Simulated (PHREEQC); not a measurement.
Part of a PHREEQC output (Pitzer model, pitzer.dat) (species under 1e-09 mol/kgw left out):

```
Initial solution 1.

-----------------------------Solution composition------------------------------

	Elements           Molality       Moles

	C(4)              3.313e-04   3.313e-04  Equilibrium with CO2(g)
	Cl                4.700e-03   4.700e-03
	Li                3.800e-01   3.800e-01
	S(6)              1.900e-01   1.900e-01

----------------------------Description of solution----------------------------

                                       pH  =   3.167      Charge balance
                                       pe  =   4.000
    Specific Conductance (µS/cm,  25°C)  = 25521
                        Density (g/cm³)  =   1.01470
                               Volume (L)  =   1.00628
                        Activity of water  =   0.992
                 Ionic strength (mol/kgw)  =   5.678e-01
                       Mass of water (kg)  =   1.000e+00
                 Total alkalinity (eq/kg)  =  -4.700e-03
                       Total CO2 (mol/kg)  =   3.313e-04
                       Temperature (°C)  =  25.00
                  Electrical balance (eq)  =  -2.910e-09
 Percent error, 100*(Cat-|An|)/(Cat+|An|)  =  -0.00
                               Iterations  =  21
                         Gamma iterations  =   4
                      Osmotic coefficient  =   0.79826
                         Density of water  =   0.99704
                                  Total H  = 1.110171e+02
                                  Total O  = 5.626688e+01

----------------------------Distribution of species----------------------------

                                                    MacInnes  MacInnes
                                MacInnes       Log       Log       Log    mole V
   Species          Molality    Activity  Molality  Activity     Gamma  cm³/mol

   H+              1.231e-03   6.806e-04    -2.910    -3.167    -0.257      0.00
   H2O             5.551e+01   9.917e-01     1.744    -0.004     0.000     18.07
C(4)          3.313e-04
   CO2             3.309e-04   3.403e-04    -3.480    -3.468     0.012     34.43
   HCO3-           4.365e-07   2.259e-07    -6.360    -6.646    -0.286     26.36
Cl            4.700e-03
   Cl-             4.700e-03   3.011e-03    -2.328    -2.521    -0.193     18.73
Li            3.800e-01
   Li+             3.800e-01   2.617e-01    -0.420    -0.582    -0.162     -0.76
S(6)          1.900e-01
   SO4-2           1.865e-01   2.761e-02    -0.729    -1.559    -0.830     18.03
   HSO4-           3.469e-03   1.790e-03    -2.460    -2.747    -0.287     40.91

------------------------------Saturation indices-------------------------------

  Phase               SI** log IAP   log K(298 K,   1 atm)

  CO2(g)           -2.00     -3.47   -1.47  CO2	 Pressure   0.0 atm, phi 1.000
  H2O(g)           -1.51     -0.00    1.50  H2O

**For a gas, SI = log10(fugacity). Fugacity = pressure * phi / 1 atm.
  For ideal gases, phi = 1.
```

What share of the S does its main species hold, and what mean charge does dissolved S carry?

SO4-2 holds 98 % of the S; over all its species the charge per S is -1.98.

Precipitation was switched off in this run. Rows of some solids may be left out of the saturation table. The pe isn't typed and stays at its default of 4, so the indices of metals, sulfur and redox gases mean little.
